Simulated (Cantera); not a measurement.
Feed: 1 mol acetone, 0.2 mol NH₃, 4.5 mol N₂, equilibrated at 1848.15 K and 0.133 bar.

Equilibrium computed with Cantera from the NASA thermochemical tables; the gas is ideal and each condensed phase is pure. Candidate condensed phases: C, C₆H₆, C₇H₈, C₈H₁₈, H₂O; 136 gas species. The feed counts by its element totals alone. Equilibrium is a limit: real reactors are often held back by kinetics, nucleation or transport.

Base state: N₂ 0.515, H₂ 0.368, CO 0.112, HCN 0.00336, H 0.000882, HNC 0.000142, C₂H₂ (acetylene) 9.50e-5, CH₄ 1.19e-5 (mole fractions); condensed: C(graphite).

**Question.** What changes in the equilibrium state with this change: acetone replaced by C₆H₆?

**Answer.** 
```
species             before     after
----------------  --------  --------
N₂                   0.515     0.580
H₂                   0.368     0.415
HCN                0.00336   0.00379
CO                   0.112         0
CH₄                1.19e-5   1.51e-5
C₂H₂ (acetylene)   9.50e-5  0.000107
HNC               0.000142  0.000160
C(graphite), mol      1.97      5.97
```
